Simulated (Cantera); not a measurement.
## Thermodynamics of silicon etching in halogen gases, feed Si + HBr + N2 + H2O

Input: 1 mol Si, 2.7 mol HBr, 0.16 mol N2, 0.00027 mol H2O, held at 10.0 Torr.

These are equilibrium values from Cantera (NASA tables, ideal gas, pure condensed phases), not measurements of a reactor. Candidate condensed phases: Br2, H2O, Si, SiO2, Si2N2O, Si3N4; 45 gas species. N2 is the only nitrogen source here; it is nearly inert below about 1500 K, so the nitride shown seldom forms there in practice. Mutual solubility and eutectic melting of coexisting phases are not modelled. The tables' values for SiBr3, SiBr are old estimates; treat these amounts as uncertain. Rates play no part.

From 1023 K to 1173 K the condensed part is Si(s) + Si2N2O(s) + Si3N4(s). From 1248 K to 1473 K the condensed part is Si2N2O(s) + Si3N4(s). At 1548 K the condensed part is Si3N4(s). The main Si-bearing gas is SiBr4 at 1023 K and SiBr2 at 1548 K. The share of Si in condensed phases is highest at 1023 K (34.6 %) and lowest at 1548 K (11.0 %).

```json
[
 {"T (K)": "1023", "x H2": "0.605", "x HBr": "0.0805", "x SiBr2": "0.0123", "x SiBr4": "0.288", "x N2": "3.36e-9", "x SiBr3": "0.00413", "x Br": "5.21e-6", "x SiHBr3": "0.0106", "n Si(s)": "0.106", "n Si2N2O(s)": "0.000270", "n Si3N4(s)": "0.0799"},
 {"T (K)": "1098", "x H2": "0.565", "x HBr": "0.126", "x SiBr2": "0.0382", "x SiBr4": "0.252", "x N2": "6.70e-8", "x SiBr3": "0.00882", "x Br": "2.87e-5", "x SiHBr3": "0.00970", "n Si(s)": "0.101", "n Si2N2O(s)": "0.000270", "n Si3N4(s)": "0.0799"},
 {"T (K)": "1173", "x H2": "0.512", "x HBr": "0.176", "x SiBr2": "0.0948", "x SiBr4": "0.193", "x N2": "9.07e-7", "x SiBr3": "0.0152", "x Br": "0.000122", "x SiHBr3": "0.00785", "n Si(s)": "0.0642", "n Si2N2O(s)": "0.000270", "n Si3N4(s)": "0.0799"},
 {"T (K)": "1248", "x H2": "0.452", "x HBr": "0.227", "x SiBr2": "0.173", "x SiBr4": "0.122", "x N2": "1.14e-5", "x SiBr3": "0.0199", "x Br": "0.000432", "x SiHBr3": "0.00517", "n Si(s)": "0", "n Si2N2O(s)": "0.000270", "n Si3N4(s)": "0.0799"},
 {"T (K)": "1323", "x H2": "0.387", "x HBr": "0.307", "x SiBr2": "0.211", "x SiBr4": "0.0708", "x N2": "0.000234", "x SiBr3": "0.0200", "x Br": "0.00145", "x SiHBr3": "0.00277", "n Si(s)": "0", "n Si2N2O(s)": "0.000269", "n Si3N4(s)": "0.0796"},
 {"T (K)": "1398", "x H2": "0.340", "x HBr": "0.358", "x SiBr2": "0.244", "x SiBr4": "0.0332", "x N2": "0.00254", "x SiBr3": "0.0172", "x Br": "0.00382", "x SiHBr3": "0.00137", "n Si(s)": "0", "n Si2N2O(s)": "0.000264", "n Si3N4(s)": "0.0766"},
 {"T (K)": "1473", "x H2": "0.323", "x HBr": "0.355", "x SiBr2": "0.276", "x SiBr4": "0.0118", "x N2": "0.0128", "x SiBr3": "0.0125", "x Br": "0.00764", "x SiHBr3": "0.000629", "n Si(s)": "0", "n Si2N2O(s)": "0.000221", "n Si3N4(s)": "0.0627"},
 {"T (K)": "1548", "x H2": "0.333", "x HBr": "0.304", "x SiBr2": "0.308", "x SiBr4": "0.00320", "x N2": "0.0311", "x SiBr3": "0.00783", "x Br": "0.0119", "x SiHBr3": "0.000269", "n Si(s)": "0", "n Si2N2O(s)": "0", "n Si3N4(s)": "0.0366"}
]
```
x: gas mole fraction; n: condensed amount in mol.
